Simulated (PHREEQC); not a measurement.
Predominance of Fe at 10 °C: total Fe 9e-08 mol/kgw, in an inert sodium salt; pH is set by adding NaOH or an inert acid, and the ionic strength runs from 0.10 to 0.23 mol/kgw over the map. No CO2 enters from the air. The second axis is log10 of total F in mol/kgw; Fe is present as Fe(3), under 0.21 atm of O2. Only these solids could form: Hematite.  Each point names the form that holds most of the Fe.

Equilibrium calculation in PHREEQC: ion-association model, wateq4f.dat.

At log total F = -3.1, how does the predominant form change with pH (grid from 1 to 9, step 0.5)?

FeF+2 at pH 1 to 2; FeF2+ at pH 2.5 to 3; Hematite (solid) at pH 3.5 to 9.

At log total F = -4.1, how does the predominant form change with pH (grid from 1 to 9, step 0.5)?

Fe+3 at pH 1; FeF+2 at pH 1.5 to 2.5; Hematite (solid) at pH 3 to 9.

Phases and species missing from the database can't appear, and slow reactions may keep a real system off this map. Constants without temperature data keep their 25 °C values here. Fluoro complexes past AlF4- and FeF3 are missing from the database.
